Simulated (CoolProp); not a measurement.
A single-stage vapour-compression cycle with 1-butene: evaporating at 255.15 K (dew point), condensing at 307.15 K (bubble point), superheat 0 K, subcooling 0 K, compressor efficiency 0.75, no pressure losses. Each further row changes one setting.

The numbers come from the reference Helmholtz-energy equation of state, Lemmon 2005 in CoolProp. It is a short technical equation, of lower accuracy than the large ones.

```
case                              cooling COP  pressure ratio  discharge temperature (K)  refrigerating effect (kJ/kg)  volumetric capacity (kJ/m³)
--------------------------------  -----------  --------------  -------------------------  ----------------------------  ---------------------------
as stated                                2.99            6.17                      325.8                           287                          491
evaporating temperature 260.15 K          ___            5.00                      323.0                           ___                          610
condensing temperature 302.15 K           ___            5.34                      320.0                           299                          511
subcooling 5 K                            ___            6.17                      325.8                           299                          511
superheat 10 K                           3.01            6.17                      336.2                           301                          493
compressor efficiency 0.65               2.59            6.17                        ___                           287                          491
```

What belongs in the gaps?


- evaporating temperature 260.15 K, cooling COP: 3.45
- evaporating temperature 260.15 K, refrigerating effect (kJ/kg): 293
- condensing temperature 302.15 K, cooling COP: 3.40
- subcooling 5 K, cooling COP: 3.11
- compressor efficiency 0.65, discharge temperature (K): 334.1
